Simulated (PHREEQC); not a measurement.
Part of a PHREEQC output (Pitzer model, pitzer.dat) (species under 1e-09 mol/kgw left out):

```
Initial solution 1.

-----------------------------Solution composition------------------------------

	Elements           Molality       Moles

	B                 1.280e-02   1.280e-02
	Br                3.500e-01   3.500e-01
	C(4)              7.700e-01   7.700e-01
	K                 3.500e-01   3.500e-01
	Na                1.546e+00   1.546e+00

----------------------------Description of solution----------------------------

                                       pH  =  11.435      Charge balance
                                       pe  =   4.000
    Specific Conductance (µS/cm,  25°C)  = 88280
                        Density (g/cm³)  =   1.10300
                               Volume (L)  =   1.01948
                        Activity of water  =   0.959
                 Ionic strength (mol/kgw)  =   2.656e+00
                       Mass of water (kg)  =   1.000e+00
                 Total alkalinity (eq/kg)  =   1.546e+00
                       Total CO2 (mol/kg)  =   7.700e-01
                       Temperature (°C)  =  25.00
                  Electrical balance (eq)  =  -3.296e-10
 Percent error, 100*(Cat-|An|)/(Cat+|An|)  =  -0.00
                               Iterations  =  21
                         Gamma iterations  =   5
                      Osmotic coefficient  =   0.76626
                         Density of water  =   0.99704
                                  Total H  = 1.110776e+02
                                  Total O  = 5.787118e+01

----------------------------Distribution of species----------------------------

                                                    MacInnes  MacInnes
                                MacInnes       Log       Log       Log    mole V
   Species          Molality    Activity  Molality  Activity     Gamma  cm³/mol

   OH-             3.810e-03   2.643e-03    -2.419    -2.578    -0.159      0.29
   H2O             5.551e+01   9.590e-01     1.744    -0.018     0.000     18.07
B             1.280e-02
   B(OH)4-         1.275e-02   4.758e-03    -1.894    -2.323    -0.428     (0)
   B(OH)3          4.704e-05   3.160e-05    -4.327    -4.500    -0.173     39.23
   B3O3(OH)4-      1.486e-09   2.769e-10    -8.828    -9.558    -0.730     (0)
Br            3.500e-01
   Br-             3.500e-01   2.190e-01    -0.456    -0.660    -0.204     25.83
C(4)          7.700e-01
   CO3-2           7.598e-01   5.114e-02    -0.119    -1.291    -1.172      3.77
   HCO3-           1.016e-02   4.103e-03    -1.993    -2.387    -0.394     30.64
   CO2             2.559e-08   3.449e-08    -7.592    -7.462     0.130     34.43
K             3.500e-01
   K+              3.500e-01   1.928e-01    -0.456    -0.715    -0.259     10.64
Na            1.546e+00
   Na+             1.546e+00   7.640e-01     0.189    -0.117    -0.306      0.37

------------------------------Saturation indices-------------------------------

  Phase               SI** log IAP   log K(298 K,   1 atm)

  Borax            -7.92      4.54   12.46  Na2(B4O5(OH)4):8H2O
  Boric_acid,s     -4.47     -4.50   -0.03  B(OH)3
  CO2(g)           -5.99     -7.46   -1.47  CO2
  H2O(g)           -1.52     -0.02    1.50  H2O
  K2B4O7:4H2O     -10.45      3.46   13.91  K2B4O7:4H2O
  Kalicinite       -3.50    -13.44   -9.94  KHCO3
  KB5O8:4H2O      -16.40    -11.73    4.67  KB5O8:4H2O
  NaB5O8:5H2O     -17.04    -11.15    5.89  NaB5O8:5H2O
  NaBO2:4H2O       -2.80      6.76    9.57  NaBO2:4H2O
  Nahcolite        -2.10    -12.84  -10.74  NaHCO3
  Natron           -0.88     -1.71   -0.82  Na2CO3:10H2O
  Trona            -3.02    -14.40  -11.38  Na3H(CO3)2:2H2O

**For a gas, SI = log10(fugacity). Fugacity = pressure * phi / 1 atm.
  For ideal gases, phi = 1.
```

Q: What share of the C does its main species hold, and what mean charge does dissolved C carry?

A: CO3-2 holds 99 % of the C; over all its species the charge per C is -1.99.

This is a speciation only: nothing precipitates in the calculation. In brines, pH and single-ion activities rest on the MacInnes convention. Rows of some solids may be left out of the saturation table. The pe isn't typed and stays at its default of 4, so the indices of metals, sulfur and redox gases mean little.
